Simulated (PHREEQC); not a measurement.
Solution (25 °C): 0.026 mol/kgw Na2HAsO4, 0.0062 mol/kgw H3PO4 and 0.27 mol/kgw FeCl3. Closed to the air; pH follows from the charge balance.

All values are PHREEQC results (ion-association model, wateq4f.dat), not measurements.

Question: Give the saturation index SI = log(IAP/K) of Goethite (FeOOH), Scorodite (FeAsO4:2H2O), Hematite (Fe2O3), before anything precipitates. Which could form?

Answer: Goethite +4.96; Scorodite +1.25; Hematite +11.93. Supersaturated: Goethite, Scorodite, Hematite. (pH 2.20.)

Caution: at this ionic strength the ion-association model is outside its range; a Pitzer model would be the better tool where its parameters exist. The database's scorodite may be far more soluble than the real mineral, and it has no iron arsenate complexes; the constant wasn't checked at its source. H3PO4, which wateq4f.dat lacks, is added to it with the constant of phreeqc.dat.
